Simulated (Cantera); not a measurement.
Feed: 1 mol (CH₃)₂SiCl₂, a varied amount of C₃H₈, 950 mol H₂, at 120 Pa.

These are equilibrium values from Cantera (NASA tables, ideal gas, pure condensed phases), not measurements of a reactor. Candidate condensed phases: C, C₆H₆, C₇H₈, C₈H₁₈, Si, SiC; 109 gas species. The feed counts by its element totals alone. The tables' values for SiCl₃ are old estimates. Equilibrium is a limit: real reactors are often held back by kinetics, nucleation or transport.

Stable condensed phases, one row left out:

```
T in °C \ n(C₃H₈) in mol
         0.0036 0.0077  0.017  0.036  0.077   0.17   0.36
   2075       A      A      A      A      A      A      A
   2025       A      A      A      A      A      A      A
   1975       A      A      A      A      A      A      A
   1925       A      A      A      A      A      A      A
   1875       A      A      A      A      A      A      A
   1825       A      A      A      A      A      A      B
   1775       A      A      B      B      B      B      B
   1675       C      C      C      C      C      C      C
   1625       C      C      C      C      C      C      C
   1575       C      C      C      C      C      C      C
   1525       C      C      C      C      C      C      C
   1475       C      C      C      C      C      C      C
   1425       C      C      C      C      C      C      C
```

A: gas only; B: C; C: C + SiC.

### Question
Give the row for 1725 °C.

### Answer
0.0036: C; 0.0077: C; 0.017: C; 0.036: C; 0.077: C; 0.17: C; 0.36: C.
